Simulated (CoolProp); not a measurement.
A single-stage vapour-compression cycle with 1-butene: evaporating at 267.15 K (dew point), condensing at 309.15 K (bubble point), superheat 10 K, subcooling 8 K, compressor efficiency 0.85, no pressure losses. Each further row changes one setting.

Values from CoolProp's reference Helmholtz-energy equation of state, Lemmon 2005. It is a short technical equation, of lower accuracy than the large ones.

```tsv
case	cooling COP	pressure ratio	discharge temperature (K)	refrigerating effect (kJ/kg)	volumetric capacity (kJ/m³)
as stated	4.88	3.99	327.1	330	856
evaporating temperature 272.15 K	5.74	3.30	325.5	___	___
condensing temperature 304.15 K	___	___	321.7	342	886
subcooling 13 K	___	3.99	327.1	342	886
superheat 20 K	___	3.99	337.2	___	860
compressor efficiency 0.75	4.30	3.99	___	330	856
```

**Question.** What belongs in the gaps?

**Answer.** 
- evaporating temperature 272.15 K, refrigerating effect (kJ/kg): 337
- evaporating temperature 272.15 K, volumetric capacity (kJ/m³): 1040
- condensing temperature 304.15 K, cooling COP: 5.65
- condensing temperature 304.15 K, pressure ratio: 3.46
- subcooling 13 K, cooling COP: 5.05
- superheat 20 K, cooling COP: 4.90
- superheat 20 K, refrigerating effect (kJ/kg): 346
- compressor efficiency 0.75, discharge temperature (K): 332.2
